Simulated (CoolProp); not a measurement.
The fluid at 298.15 K and 0.613 MPa is throttled through a valve to 0.376 MPa with no heat exchange. The same conditions are run with several fluids, on thermodynamics alone (safety and materials aside).

The numbers come from the reference Helmholtz-energy equation of state of each fluid (chlorine: Thol 2021; CH2F2 (R32): Tillner-Roth 1997; R22: Kamei 1995; C2F6 (R116): Lemmon 2006; R1123: Akasaka 2020) in CoolProp.

| fluid | temperature change (K) | final density (kg/m³) |
|---|---|---|
| chlorine | -7.4 | ___ |
| CH2F2 (R32) | ___ | 8.49 |
| R22 | -5.6 | ___ |
| C2F6 (R116) | -2.1 | ___ |
| R1123 | -3.3 | 13.2 |

Problem. Complete the blanks.

Solution. 
- chlorine, final density (kg/m³): 11.6
- CH2F2 (R32), temperature change (K): -6.1
- R22, final density (kg/m³): 14.2
- C2F6 (R116), final density (kg/m³): 22.0
